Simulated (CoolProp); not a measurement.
A simple Rankine cycle with 1-butene: condensing at 316.15 K, boiler at 1.54 MPa, turbine inlet 367.6 K, turbine efficiency 0.8, pump efficiency 0.7, no recuperator. Each further row changes one setting.

The numbers come from the reference Helmholtz-energy equation of state, Lemmon 2005 in CoolProp. It is a short technical equation, of lower accuracy than the large ones.

```json
[
 {"case": "as stated", "thermal efficiency (%)": "___", "net work (kJ/kg)": "___", "heat in (kJ/kg)": "395", "turbine exit temperature (K)": "327.5", "volume ratio over the turbine": "3.35"},
 {"case": "turbine inlet 387.6 K", "thermal efficiency (%)": "9.0", "net work (kJ/kg)": "39.6", "heat in (kJ/kg)": "___", "turbine exit temperature (K)": "350.2", "volume ratio over the turbine": "3.23"},
 {"case": "condensing temperature 308.15 K", "thermal efficiency (%)": "10.3", "net work (kJ/kg)": "42.6", "heat in (kJ/kg)": "414", "turbine exit temperature (K)": "___", "volume ratio over the turbine": "4.16"},
 {"case": "boiler pressure 1.08 MPa", "thermal efficiency (%)": "6.5", "net work (kJ/kg)": "27.0", "heat in (kJ/kg)": "415", "turbine exit temperature (K)": "___", "volume ratio over the turbine": "2.22"},
 {"case": "turbine efficiency 0.7", "thermal efficiency (%)": "7.7", "net work (kJ/kg)": "___", "heat in (kJ/kg)": "395", "turbine exit temperature (K)": "330.1", "volume ratio over the turbine": "___"}
]
```

Problem. Fill in the missing entries.

Solution. 
- as stated, thermal efficiency (%): 8.9
- as stated, net work (kJ/kg): 35.3
- turbine inlet 387.6 K, heat in (kJ/kg): 441
- condensing temperature 308.15 K, turbine exit temperature (K): 321.1
- boiler pressure 1.08 MPa, turbine exit temperature (K): 342.7
- turbine efficiency 0.7, net work (kJ/kg): 30.6
- turbine efficiency 0.7, volume ratio over the turbine: 3.38
